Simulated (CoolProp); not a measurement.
The fluid at 334.7 K and 0.398 MPa expands adiabatically to 0.0415 MPa with isentropic efficiency 0.8. The same conditions are run with several fluids, on thermodynamics alone (safety and materials aside).

The numbers come from the reference Helmholtz-energy equation of state of each fluid (R21: Platzer 1990; carbonyl sulfide: Lemmon 2006; R22: Kamei 1995; CF3OCH3 (HFE-143m): Akasaka 2012; oxygen: Schmidt 1985) in CoolProp. The equations of Platzer and Polt are older, rougher fits.

```csv
fluid,work (kJ/kg),final temperature (K),final phase,final density (kg/m³)
R21,___,261.0,"two-phase, vapour fraction 0.990",2.03
carbonyl sulfide,65.5,___,gas,1.30
R22,48.0,___,gas,1.71
CF3OCH3 (HFE-143m),___,___,gas,1.79
oxygen,116,207.5,gas,0.770
```

### Question
Some entries are withheld; supply them.

### Answer

- R21, work (kJ/kg): 40.1
- carbonyl sulfide, final temperature (K): 232.9
- R22, final temperature (K): 254.9
- CF3OCH3 (HFE-143m), work (kJ/kg): 43.7
- CF3OCH3 (HFE-143m), final temperature (K): 281.9

Above 300 K oxygen's equation is extrapolated.
